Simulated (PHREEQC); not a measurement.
Predominance of Ag at 25 °C: total Ag 3e-07 mol/kgw, F 0.00086, in an inert sodium salt; pH is set by adding NaOH or an inert acid, and the ionic strength runs from 0.013 to 0.15 mol/kgw over the map. No CO2 enters from the air. The second axis is pe, inside the stability field of water, with full redox equilibrium. Only these solids could form: Ag2O, AgMetal.  Each point names the form that holds most of the Ag.

All values are PHREEQC results (ion-association model, wateq4f.dat), not measurements.

Question: Which form predominates at each of these points? (1) pH 10, pe 1 (Eh 0.06 V); (2) pH 12, pe -4 (Eh -0.24 V); (3) pH 4, pe 13 (Eh 0.77 V); (4) pH 6, pe 11 (Eh 0.65 V).

Answer: (1) AgMetal (solid); (2) AgMetal (solid); (3) Ag+; (4) Ag+.

Phases and species missing from the database can't appear, and slow reactions may keep a real system off this map.
